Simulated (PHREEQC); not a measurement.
A solution holds 0.12 mol NaOH, 0.0094 mol Na2SiO3 and 5.5e-05 mol K3PO4 per kg of water, at 72 °C. Closed to the air; pH follows from the charge balance.

Computed with PHREEQC (ion-association model, phreeqc.dat).

Question: Give the saturation index SI = log(IAP/K) of Chalcedony (SiO2), SiO2(a) (SiO2), Quartz (SiO2), before anything precipitates. Which could form?

Answer: Chalcedony -1.75; SiO2(a) -2.45; Quartz -1.44. All of them are undersaturated. (pH 11.70.)

At this temperature some constants are extrapolated from 25 °C, and those without enthalpy data are left unchanged.
